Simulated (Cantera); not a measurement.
Standard-state values (1 bar) from the NASA 1993 polynomials, evaluated with Cantera. Values are per mole of reaction as written; species without (g) are pure solids or liquids, kept so even where they would boil at 1 bar.

Problem. Between 500 and 1000 K, where is each reaction favourable under standard conditions?
- Hg(g) + N2O(g) = HgO + 2 N(g)

Solution. 
- Hg(g) + N2O(g) = HgO + 2 N(g): ΔG° is 719 kJ at 500 K and 716 kJ at 1000 K; it stays positive (K < 1). ΔH° is 730 kJ and ΔS° 14 J/K at 1000 K.
